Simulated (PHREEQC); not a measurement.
PHREEQC input (ion-association model, phreeqc.dat):

```
SOLUTION 1
  temp 40
  units mmol/kgw
  pH 1.87
  pe 9.5
  Na 10.6 charge
  K 0.0046
  Ca 6.04
  Mg 2.25
  Cl 4.6
  S(6) 30.9
  Si 0.264
  Fe(3) 5.41
END
```

Output (species under 1e-08 mol/kgw left out):

```
Initial solution 1.

-----------------------------Solution composition------------------------------

	Elements           Molality       Moles

	Ca                6.040e-03   6.040e-03
	Cl                4.600e-03   4.600e-03
	Fe(3)             5.410e-03   5.410e-03
	K                 4.600e-06   4.600e-06
	Mg                2.250e-03   2.250e-03
	Na                6.078e-03   6.078e-03  Charge balance
	S(6)              3.090e-02   3.090e-02
	Si                2.640e-04   2.640e-04

----------------------------Description of solution----------------------------

                                       pH  =   1.870
                                       pe  =   9.500
    Specific Conductance (µS/cm,  40°C)  = 10405
                        Density (g/cm³)  =   0.99545
                               Volume (L)  =   1.00851
                        Activity of water  =   0.999
                 Ionic strength (mol/kgw)  =   5.618e-02
                       Mass of water (kg)  =   1.000e+00
                 Total alkalinity (eq/kg)  =  -3.833e-02
                       Temperature (°C)  =  40.00
                  Electrical balance (eq)  =   3.400e-16
 Percent error, 100*(Cat-|An|)/(Cat+|An|)  =   0.00
                               Iterations  =  10
                                  Total H  = 1.110413e+02
                                  Total O  = 5.563100e+01

----------------------------Distribution of species----------------------------

                                               Log       Log       Log    mole V
   Species          Molality    Activity  Molality  Activity     Gamma  cm³/mol

   H+              1.595e-02   1.349e-02    -1.797    -1.870    -0.073      0.00
   H2O             5.551e+01   9.989e-01     1.744    -0.000     0.000     18.16
Ca            6.040e-03
   Ca+2            4.061e-03   1.824e-03    -2.391    -2.739    -0.348    -17.48
   CaSO4           1.734e-03   1.757e-03    -2.761    -2.755     0.006      7.96
   CaHSO4+         2.442e-04   1.978e-04    -3.612    -3.704    -0.092     (0)
Cl            4.600e-03
   Cl-             4.581e-03   3.675e-03    -2.339    -2.435    -0.096     18.50
   FeCl+2          1.885e-05   8.286e-06    -4.725    -5.082    -0.357     (0)
   FeCl2+          1.062e-07   8.648e-08    -6.974    -7.063    -0.089     (0)
Fe(3)         5.410e-03
   FeSO4+          4.268e-03   3.475e-03    -2.370    -2.459    -0.089     (0)
   Fe(SO4)2-       4.831e-04   3.912e-04    -3.316    -3.408    -0.092     (0)
   FeHSO4+2        3.006e-04   1.293e-04    -3.522    -3.888    -0.366     (0)
   Fe+3            2.147e-04   4.748e-05    -3.668    -4.324    -0.655     (0)
   FeOH+2          1.197e-04   5.262e-05    -3.922    -4.279    -0.357     (0)
   FeCl+2          1.885e-05   8.286e-06    -4.725    -5.082    -0.357     (0)
   Fe(OH)2+        2.711e-06   2.218e-06    -5.567    -5.654    -0.087     (0)
   Fe2(OH)2+4      1.206e-06   4.131e-08    -5.919    -7.384    -1.465     (0)
   FeCl2+          1.062e-07   8.648e-08    -6.974    -7.063    -0.089     (0)
K             4.600e-06
   K+              4.411e-06   3.531e-06    -5.355    -5.452    -0.097      9.58
   KSO4-           1.894e-07   1.549e-07    -6.723    -6.810    -0.087     34.55
Mg            2.250e-03
   Mg+2            1.285e-03   5.930e-04    -2.891    -3.227    -0.336    -21.77
   MgSO4           9.648e-04   9.773e-04    -3.016    -3.010     0.006      6.30
Na            6.078e-03
   Na+             5.921e-03   4.818e-03    -2.228    -2.317    -0.089     -0.56
   NaSO4-          1.573e-04   1.287e-04    -3.803    -3.891    -0.087     14.96
S(6)          3.090e-02
   HSO4-           1.114e-02   9.020e-03    -1.953    -2.045    -0.092     41.22
   SO4-2           1.113e-02   4.866e-03    -1.954    -2.313    -0.359     16.67
   FeSO4+          4.268e-03   3.475e-03    -2.370    -2.459    -0.089     (0)
   CaSO4           1.734e-03   1.757e-03    -2.761    -2.755     0.006      7.96
   MgSO4           9.648e-04   9.773e-04    -3.016    -3.010     0.006      6.30
   Fe(SO4)2-       4.831e-04   3.912e-04    -3.316    -3.408    -0.092     (0)
   FeHSO4+2        3.006e-04   1.293e-04    -3.522    -3.888    -0.366     (0)
   CaHSO4+         2.442e-04   1.978e-04    -3.612    -3.704    -0.092     (0)
   NaSO4-          1.573e-04   1.287e-04    -3.803    -3.891    -0.087     14.96
   KSO4-           1.894e-07   1.549e-07    -6.723    -6.810    -0.087     34.55
Si            2.640e-04
   H4SiO4          2.640e-04   2.674e-04    -3.578    -3.573     0.006     51.03

------------------------------Saturation indices-------------------------------

  Phase               SI** log IAP   log K(313 K,   1 atm)

  Chalcedony       -0.19     -3.57   -3.39  SiO2
  Chrysotile      -36.03     -5.61   30.43  Mg3Si2O5(OH)4
  Fe(OH)3(a)       -3.61      1.29    4.89  Fe(OH)3
  Goethite          2.79      1.29   -1.51  FeOOH
  Gypsum           -0.46     -5.05   -4.60  CaSO4:2H2O
  H2(g)           -22.82    -25.95   -3.13  H2
  H2O(g)           -1.14     -0.00    1.14  H2O
  Halite           -6.33     -4.75    1.58  NaCl
  Hematite          7.66      2.57   -5.09  Fe2O3
  Jarosite-K       -1.52    -11.83  -10.31  KFe3(SO4)2(OH)6
  O2(g)           -32.88    -35.87   -2.98  O2
  Quartz            0.20     -3.57   -3.77  SiO2
  Sepiolite       -25.08     -9.69   15.38  Mg2Si3O7.5OH:3H2O
  Sepiolite(d)    -28.35     -9.69   18.66  Mg2Si3O7.5OH:3H2O
  SiO2(a)          -0.98     -3.57   -2.59  SiO2
  Sylvite          -8.86     -7.89    0.97  KCl
  Talc            -32.52    -12.75   19.77  Mg3Si4O10(OH)2

**For a gas, SI = log10(fugacity). Fugacity = pressure * phi / 1 atm.
  For ideal gases, phi = 1.
```

Precipitation was switched off in this run. The solution is supersaturated, for example in Hematite (slow to form), Goethite (slow to form), so a real one may precipitate; this is no full list. At this temperature some constants are extrapolated from 25 °C, and those without enthalpy data are left unchanged. Rows of some solids may be left out of the saturation table. The printed conductance leaves out ions that have no diffusion coefficient in the database. Solids whose constants lack an enthalpy keep their 25 °C log K in the table.
